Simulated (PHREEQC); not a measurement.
A made-up water analysis in mmol/kgw, 25 °C, pH 6.87:

```tsv
constituent	mmol/kgw
Na	114
K	12.3
Ca	8.83
Mg	25.3
Cl	182
S(6)	7.09
Alkalinity (meq/kgw)	0.000245
Sr	0.202
Ba	0.02
```

Cl is adjusted to close the charge balance.
Valence states are taken as typed.

All values are PHREEQC results (Pitzer model, pitzer.dat), not measurements.

This is a speciation only: nothing precipitates in the calculation.

**Question.** Order these C species by the share of C that they hold, largest first: CO2, MgCO3, CO3-2, HCO3-.

**Answer.** HCO3- (82 %), CO2 (18 %), MgCO3 (0.13 %), CO3-2 (0.12 %)

The ionic strength is 0.236 mol/kgw. Examples of supersaturated solids here: Barite. Others may be too.
